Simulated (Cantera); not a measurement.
An isothermal, constant-pressure homogeneous reactor starts with C2H4 : O2 : N2 = 0.0027 : 0.0041 : 1 (molar parts), at 1523 K and 3750 Torr. Integrator tolerance rtol = 1e-08.

Detailed kinetics in Cantera: GRI-Mech 3.0 (53 species, 325 reactions). GRI-Mech 3.0 was tuned for natural gas; its chemistry of ethylene as a main component is partial and can be far from experiment.

What does this change do: C2H4 0.0027 to 0.0093 parts?


| quantity | before | after |
|---|---|---|
| x(C2H4) at 20.0 s | 6.07e-7 (gas-phase equilibrium <1e-12) | 6.57e-5 (gas-phase equilibrium 5.11e-6) |
| x(O2) at 20.0 s | <1e-12 (gas-phase equilibrium <1e-12) | <1e-12 (gas-phase equilibrium <1e-12) |
| x(CH3) at 20.0 s | 3.27e-7 (gas-phase equilibrium <1e-12) | 9.00e-7 (gas-phase equilibrium 1.69e-7) |
| x(C2H2) at 20.0 s | 0.000176 (gas-phase equilibrium <1e-12) | 0.00522 (gas-phase equilibrium 0.000352) |
| x(NO2) at 20.0 s | <1e-12 (gas-phase equilibrium <1e-12) | <1e-12 (gas-phase equilibrium <1e-12) |
| x(CH2O) at 20.0 s | 4.09e-9 (gas-phase equilibrium 3.37e-11) | 1.00e-9 (gas-phase equilibrium 2.25e-10) |
| x(OH) at 20.0 s | 1.30e-8 (gas-phase equilibrium 1.02e-8) | 2.15e-9 (gas-phase equilibrium <1e-12) |
GRI-Mech 3.0 stops at C3 and has no aromatics, soot or wall deposition, so with more carbon than oxygen in the feed, carbon stays in small species such as C2H2 where larger ones or solid carbon would form.
